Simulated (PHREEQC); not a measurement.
PHREEQC input (ion-association model, phreeqc.dat):

```
SOLUTION 1
  temp 20
  units mmol/kgw
  pH 7 charge
  S(6) 19
  N(5) 0.51
  Al 0.17
  C(4) 0.0054
END
```

Output:

```
Initial solution 1.

-----------------------------Solution composition------------------------------

	Elements           Molality       Moles

	Al                1.700e-04   1.700e-04
	C(4)              5.400e-06   5.400e-06
	N(5)              5.100e-04   5.100e-04
	S(6)              1.900e-02   1.900e-02

----------------------------Description of solution----------------------------

                                       pH  =   1.622      Charge balance
                                       pe  =   4.000
    Specific Conductance (µS/cm,  20°C)  = 8952
                        Density (g/cm³)  =   0.99955
                               Volume (L)  =   1.00235
                        Activity of water  =   0.999
                 Ionic strength (mol/kgw)  =   3.615e-02
                       Mass of water (kg)  =   1.000e+00
                 Total alkalinity (eq/kg)  =  -3.800e-02
                       Total CO2 (mol/kg)  =   5.400e-06
                       Temperature (°C)  =  20.00
                  Electrical balance (eq)  =   1.027e-12
 Percent error, 100*(Cat-|An|)/(Cat+|An|)  =   0.00
                               Iterations  =  13
                                  Total H  = 1.110504e+02
                                  Total O  = 5.558376e+01

----------------------------Distribution of species----------------------------

                                               Log       Log       Log    mole V
   Species          Molality    Activity  Molality  Activity     Gamma  cm³/mol

   H+              2.750e-02   2.386e-02    -1.561    -1.622    -0.062      0.00
   OH-             3.438e-13   2.866e-13   -12.464   -12.543    -0.079     -4.15
   H2O             5.551e+01   9.992e-01     1.744    -0.000     0.000     18.05
Al            1.700e-04
   AlSO4+          1.237e-04   1.040e-04    -3.908    -3.983    -0.075     (0)
   Al+3            2.975e-05   8.299e-06    -4.526    -5.081    -0.554    -41.17
   Al(SO4)2-       1.617e-05   1.360e-05    -4.791    -4.866    -0.075     (0)
   AlHSO4+2        4.228e-07   2.113e-07    -6.374    -6.675    -0.301     (0)
   AlOH+2          4.820e-09   2.485e-09    -8.317    -8.605    -0.288    -27.17
   Al(OH)2+        6.138e-13   5.201e-13   -12.212   -12.284    -0.072     (0)
   Al(OH)3         2.175e-18   2.193e-18   -17.663   -17.659     0.004     (0)
   Al(OH)4-        1.936e-22   1.628e-22   -21.713   -21.788    -0.075     (0)
C(4)          5.400e-06
   CO2             5.400e-06   5.445e-06    -5.268    -5.264     0.004     34.19
   HCO3-           1.117e-10   9.463e-11    -9.952   -10.024    -0.072     24.51
   (CO2)2          4.554e-13   4.592e-13   -12.342   -12.338     0.004     68.37
   CO3-2           3.240e-19   1.670e-19   -18.489   -18.777    -0.288     -5.14
H(0)          8.412e-15
   H2              4.206e-15   4.241e-15   -14.376   -14.373     0.004     28.61
N(5)          5.100e-04
   NO3-            5.100e-04   4.232e-04    -3.292    -3.373    -0.081     29.12
O(0)          0.000e+00
   O2              0.000e+00   0.000e+00   -65.280   -65.277     0.004     29.98
S(6)          1.900e-02
   HSO4-           1.050e-02   8.827e-03    -1.979    -2.054    -0.075     40.05
   SO4-2           8.345e-03   4.234e-03    -2.079    -2.373    -0.295     14.37
   AlSO4+          1.237e-04   1.040e-04    -3.908    -3.983    -0.075     (0)
   Al(SO4)2-       1.617e-05   1.360e-05    -4.791    -4.866    -0.075     (0)
   AlHSO4+2        4.228e-07   2.113e-07    -6.374    -6.675    -0.301     (0)

------------------------------Saturation indices-------------------------------

  Phase               SI** log IAP   log K(293 K,   1 atm)

  Al(OH)3(a)      -11.35     -0.22   11.13  Al(OH)3
  CO2(g)           -3.86     -5.26   -1.41  CO2
  Gibbsite         -8.61     -0.22    8.40  Al(OH)3
  H2(g)           -11.28    -14.37   -3.09  H2
  H2O(g)           -1.63     -0.00    1.63  H2O
  O2(g)           -62.42    -65.28   -2.85  O2

**For a gas, SI = log10(fugacity). Fugacity = pressure * phi / 1 atm.
  For ideal gases, phi = 1.
```

This is a speciation only: nothing precipitates in the calculation. Species that the database lacks are ignored. Rows of some solids may be left out of the saturation table. The pe isn't typed and stays at its default of 4, so the indices of metals, sulfur and redox gases mean little.
